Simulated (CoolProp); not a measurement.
Properties of CF3OCH3 (HFE-143m) along the isotherm 250.5 K.

Model: reference Helmholtz-energy equation of state, Akasaka 2012, in CoolProp.

```json
[
 {"p (kPa)": "655", "phase": "liquid", "cp (kJ/(kg K))": "1.343", "Joule-Thomson coefficient (K/MPa)": "-0.2708", "isothermal compressibility (1/MPa)": "0.002341", "fugacity coefficient": "0.1565"},
 {"p (kPa)": "1310", "phase": "liquid", "cp (kJ/(kg K))": "1.341", "Joule-Thomson coefficient (K/MPa)": "-0.2741", "isothermal compressibility (1/MPa)": "0.002306", "fugacity coefficient": "0.08027"},
 {"p (kPa)": "1960", "phase": "liquid", "cp (kJ/(kg K))": "1.339", "Joule-Thomson coefficient (K/MPa)": "-0.2773", "isothermal compressibility (1/MPa)": "0.002273", "fugacity coefficient": "0.05502"},
 {"p (kPa)": "2620", "phase": "liquid", "cp (kJ/(kg K))": "1.337", "Joule-Thomson coefficient (K/MPa)": "-0.2804", "isothermal compressibility (1/MPa)": "0.002240", "fugacity coefficient": "0.04222"},
 {"p (kPa)": "3270", "phase": "liquid", "cp (kJ/(kg K))": "1.335", "Joule-Thomson coefficient (K/MPa)": "-0.2834", "isothermal compressibility (1/MPa)": "0.002208", "fugacity coefficient": "0.03469"},
 {"p (kPa)": "3930", "phase": "liquid", "cp (kJ/(kg K))": "1.333", "Joule-Thomson coefficient (K/MPa)": "-0.2863", "isothermal compressibility (1/MPa)": "0.002178", "fugacity coefficient": "0.02961"},
 {"p (kPa)": "4580", "phase": "liquid", "cp (kJ/(kg K))": "1.332", "Joule-Thomson coefficient (K/MPa)": "-0.2891", "isothermal compressibility (1/MPa)": "0.002148", "fugacity coefficient": "0.02605"},
 {"p (kPa)": "5240", "phase": "liquid", "cp (kJ/(kg K))": "1.330", "Joule-Thomson coefficient (K/MPa)": "-0.2918", "isothermal compressibility (1/MPa)": "0.002119", "fugacity coefficient": "0.02336"},
 {"p (kPa)": "5890", "phase": "liquid", "cp (kJ/(kg K))": "1.328", "Joule-Thomson coefficient (K/MPa)": "-0.2944", "isothermal compressibility (1/MPa)": "0.002092", "fugacity coefficient": "0.02131"},
 {"p (kPa)": "6550", "phase": "liquid", "cp (kJ/(kg K))": "1.327", "Joule-Thomson coefficient (K/MPa)": "-0.2970", "isothermal compressibility (1/MPa)": "0.002065", "fugacity coefficient": "0.01965"},
 {"p (kPa)": "7200", "phase": "liquid", "cp (kJ/(kg K))": "1.325", "Joule-Thomson coefficient (K/MPa)": "-0.2995", "isothermal compressibility (1/MPa)": "0.002039", "fugacity coefficient": "0.01833"}
]
```
